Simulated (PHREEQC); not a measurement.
PHREEQC input (ion-association model, wateq4f.dat):

```
SOLUTION_MASTER_SPECIES
  An  An-  0  An  62.0  # stands for a non-complexing anion
SOLUTION_SPECIES
  An- = An-
    -log_k 0
    -gamma 3.0 0
PHASES
  Fix_H+
    H+ = H+
    -log_k 0
SOLUTION 1
  temp 25
  units mmol/kgw
  pH 7 charge
  Cl 0.22
  Cd 0.11
  Na 300
  An 300
END
SELECTED_OUTPUT 1
  -reset false
  -pH true
  -pe true
  -ionic_strength true
  -water true
  -totals Cd Cl Na
  -molalities Hfo_wOH Hfo_wOH2+ Hfo_wO- Hfo_sOH Hfo_sOH2+ Hfo_sO- Hfo_sOCd+ Hfo_wOCd+
  -saturation_indices Cd(OH)2 CdOHCl Halite
USER_PUNCH 1
  -headings sigma psi
  10 PUNCH EDL("sigma", "Hfo"), EDL("psi", "Hfo")
PRINT
  -reset false
USE solution 1
SURFACE 1
  Hfo_wOH 0.000292135 600 0.13
  Hfo_sOH 7.30337e-06
EQUILIBRIUM_PHASES 1
  Fix_H+ -3 HAn 10
    -force_equality true
  O2(g) -0.68 10
END
# ... the last block is repeated for the other 12 points of pH, with NaOH or the acid as the point needs
```

Selected output (columns that matter, 13 of 13 rows; pH added in front):

```
pH	mu	Cd	Na	m_Hfo_wOH	m_Hfo_wOH2+	m_Hfo_wO-	m_Hfo_sOH	m_Hfo_sOH2+	m_Hfo_sO-	si_Cd(OH)2	si_CdOHCl	si_Halite	sigma	psi
3	0.30176	0.00011	0.3	1.9699e-06	0.00029016	3.0636e-10	4.9247e-08	7.2541e-06	7.6589e-12	-12.159	-8.8502	-6.071	0.36794	0.12552
3.5	0.30088	0.00011	0.3	5.9932e-06	0.00028614	2.8756e-09	1.4982e-07	7.1531e-06	7.1887e-11	-11.159	-8.3499	-6.0707	0.36283	0.12488
4	0.3006	0.00011	0.3	1.6897e-05	0.00027521	2.3766e-08	4.2224e-07	6.8772e-06	5.9388e-10	-10.158	-7.8498	-6.0707	0.34895	0.12293
4.5	0.3005	0.00010997	0.3	4.0753e-05	0.00025123	1.5145e-07	1.0147e-06	6.255e-06	3.7706e-09	-9.1585	-7.3499	-6.0706	0.31838	0.11832
5	0.30045	0.00010975	0.3	7.8634e-05	0.00021283	6.6557e-07	1.8997e-06	5.1417e-06	1.6079e-08	-8.1594	-6.8507	-6.0706	0.26912	0.10989
5.5	0.30041	0.00010841	0.3	0.00012238	0.00016767	2.0463e-06	2.4073e-06	3.2982e-06	4.0251e-08	-7.1647	-6.356	-6.0706	0.2109	0.0978
6	0.30038	0.00010493	0.3	0.00016243	0.00012462	4.8497e-06	1.3768e-06	1.0564e-06	4.111e-08	-6.1789	-5.8701	-6.0706	0.15569	0.083118
6.5	0.30035	0.00010156	0.3	0.00019219	8.8782e-05	9.5305e-06	3.3274e-07	1.5371e-07	1.6501e-08	-5.1931	-5.3843	-6.0705	0.10865	0.066574
7	0.30031	9.2944e-05	0.3	0.00020713	5.8306e-05	1.6857e-05	6.334e-08	1.7829e-08	5.1548e-09	-4.2317	-4.9228	-6.0704	0.072391	0.049723
7.5	0.30027	6.7406e-05	0.30004	0.00019712	2.8876e-05	3.0827e-05	1.6944e-08	2.4821e-09	2.6498e-09	-3.3715	-4.5624	-6.0701	0.050279	0.036925
8	0.30024	3.5477e-05	0.30012	0.00015907	1.047e-05	5.5366e-05	7.1936e-09	4.7347e-10	2.5038e-09	-2.6513	-4.3418	-6.0696	0.036648	0.027901
8.5	0.30023	1.3374e-05	0.30018	0.00011607	3.7176e-06	8.3018e-05	3.9522e-09	1.2658e-10	2.8268e-09	-2.0782	-4.2684	-6.0693	0.02143	0.016827
9	0.30024	3.6166e-06	0.30022	8.5138e-05	1.5614e-06	0.00010635	2.6139e-09	4.7937e-11	3.2651e-09	-1.6564	-4.3465	-6.0691	0.0019697	0.0015741
```

The oxide is taken as insoluble; below pH 4 it would dissolve.
